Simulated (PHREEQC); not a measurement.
Predominance of Zn at 25 °C: total Zn 8e-06 mol/kgw, in an inert sodium salt; pH is set by adding NaOH or an inert acid, and the ionic strength runs from 0.0011 to 0.62 mol/kgw over the map. No CO2 enters from the air. The second axis is log10 of total P in mol/kgw; Zn is present as Zn, under 0.21 atm of O2. Solids allowed: Zincite(c), Zn3(PO4)2:4w. Others were left out.  Each point names the form that holds most of the Zn.

Computed with PHREEQC (ion-association model, wateq4f.dat).

Problem. At log total P = -3.53, how does the predominant form change with pH (grid from 1 to 13, step 0.75)?

Solution. Zn+2 at pH 1 to 7.75; Zincite(c) (solid) at pH 8.5 to 11.5; Zn(OH)3- at pH 12.25; Zn(OH)4-2 at pH 13.

Problem. At log total P = -2.53, how does the predominant form change with pH (grid from 1 to 13, step 0.75)?

Solution. Zn+2 at pH 1 to 7; Zn3(PO4)2:4w (solid) at pH 7.75 to 8.5; Zincite(c) (solid) at pH 9.25 to 11.5; Zn(OH)3- at pH 12.25; Zn(OH)4-2 at pH 13.

Phases and species missing from the database can't appear, and slow reactions may keep a real system off this map. H3PO4, which wateq4f.dat lacks, is added to it with the constant of phreeqc.dat. The database has no phosphate complexes of Zn.
